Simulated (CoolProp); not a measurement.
Diethyl ether at 478.69 K and 0.356 MPa is throttled through a valve to 0.179 MPa with no heat exchange. Each further row changes one setting.

The numbers come from the reference Helmholtz-energy equation of state, Thol 2014 in CoolProp.

| case | temperature change (K) | final density (kg/m³) |
|---|---|---|
| as stated | … | 3.39 |
| outlet pressure 0.0537 MPa | … | … |
| outlet pressure 0.233 MPa | … | … |

Question: What belongs in the gaps?

Answer: 
- as stated, temperature change (K): -1.3
- outlet pressure 0.0537 MPa, temperature change (K): -2.3
- outlet pressure 0.0537 MPa, final density (kg/m³): 1.01
- outlet pressure 0.233 MPa, temperature change (K): -0.9
- outlet pressure 0.233 MPa, final density (kg/m³): 4.44
